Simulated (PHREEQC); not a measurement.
PHREEQC input (ion-association model, phreeqc.dat):

```
SOLUTION 1
  temp 25
  units mol/kgw
  pH 7 charge
  S(6) 0.013
  Na 0.026
  Cl 0.00066
  S(-2) 0.00028
  N(-3) 0.00028
END
```

Output:

```
Initial solution 1.

-----------------------------Solution composition------------------------------

	Elements           Molality       Moles

	Cl                6.600e-04   6.600e-04
	N(-3)             2.800e-04   2.800e-04
	Na                2.600e-02   2.600e-02
	S(-2)             2.800e-04   2.800e-04
	S(6)              1.300e-02   1.300e-02

----------------------------Description of solution----------------------------

                                       pH  =   3.688      Charge balance
                                       pe  =   4.000
    Specific Conductance (µS/cm,  25°C)  = 2784
                        Density (g/cm³)  =   0.99873
                               Volume (L)  =   1.00316
                        Activity of water  =   0.999
                 Ionic strength (mol/kgw)  =   3.782e-02
                       Mass of water (kg)  =   1.000e+00
                 Total alkalinity (eq/kg)  =  -3.800e-04
                       Temperature (°C)  =  25.00
                  Electrical balance (eq)  =   6.693e-12
 Percent error, 100*(Cat-|An|)/(Cat+|An|)  =   0.00
                               Iterations  =   7
                                  Total H  = 1.110145e+02
                                  Total O  = 5.555822e+01

---------------------------------Redox couples---------------------------------

	Redox couple             pe  Eh (volts)

	S(-2)/S(6)           0.6296      0.0372

----------------------------Distribution of species----------------------------

                                               Log       Log       Log    mole V
   Species          Molality    Activity  Molality  Activity     Gamma  cm³/mol

   H+              2.369e-04   2.049e-04    -3.626    -3.688    -0.063      0.00
   OH-             5.950e-11   4.937e-11   -10.226   -10.307    -0.081     -3.91
   H2O             5.551e+01   9.993e-01     1.744    -0.000     0.000     18.07
Cl            6.600e-04
   Cl-             6.600e-04   5.491e-04    -3.180    -3.260    -0.080     18.23
H(0)          5.892e-19
   H2              2.946e-19   2.972e-19   -18.531   -18.527     0.004     28.61
N(-3)         2.800e-04
   NH4+            2.602e-04   2.137e-04    -3.585    -3.670    -0.086     18.09
   NH4SO4-         1.981e-05   1.658e-05    -4.703    -4.780    -0.077     37.86
   NH3             5.892e-10   5.943e-10    -9.230    -9.226     0.004     24.42
Na            2.600e-02
   Na+             2.524e-02   2.121e-02    -1.598    -1.673    -0.076     -1.25
   NaSO4-          7.587e-04   6.402e-04    -3.120    -3.194    -0.074     15.18
   NaOH            1.038e-22   1.047e-22   -21.984   -21.980     0.004     (0)
O(0)          0.000e+00
   O2              0.000e+00   0.000e+00   -55.330   -55.327     0.004     30.40
S(-2)         2.800e-04
   H2S             2.798e-04   2.823e-04    -3.553    -3.549     0.004     37.16
   HS-             1.899e-07   1.576e-07    -6.721    -6.803    -0.081     20.76
   S-2             1.856e-16   9.288e-17   -15.731   -16.032    -0.301     (0)
S(6)          1.300e-02
   SO4-2           1.208e-02   6.023e-03    -1.918    -2.220    -0.302     15.13
   NaSO4-          7.587e-04   6.402e-04    -3.120    -3.194    -0.074     15.18
   HSO4-           1.433e-04   1.200e-04    -3.844    -3.921    -0.077     40.43
   NH4SO4-         1.981e-05   1.658e-05    -4.703    -4.780    -0.077     37.86

------------------------------Saturation indices-------------------------------

  Phase               SI** log IAP   log K(298 K,   1 atm)

  H2(g)           -15.43    -18.53   -3.10  H2
  H2O(g)           -1.50     -0.00    1.50  H2O
  H2S(g)           -2.50    -10.49   -7.99  H2S
  Halite           -6.50     -4.93    1.57  NaCl
  NH3(g)          -11.02     -9.23    1.80  NH3
  O2(g)           -52.43    -55.33   -2.89  O2
  Sulfur            6.95     11.83    4.88  S

**For a gas, SI = log10(fugacity). Fugacity = pressure * phi / 1 atm.
  For ideal gases, phi = 1.
```

This is a speciation only: nothing precipitates in the calculation. Complexes and solids missing from the database can't appear. Rows of some solids may be left out of the saturation table. The pe isn't typed and stays at its default of 4, so the indices of metals, sulfur and redox gases mean little.
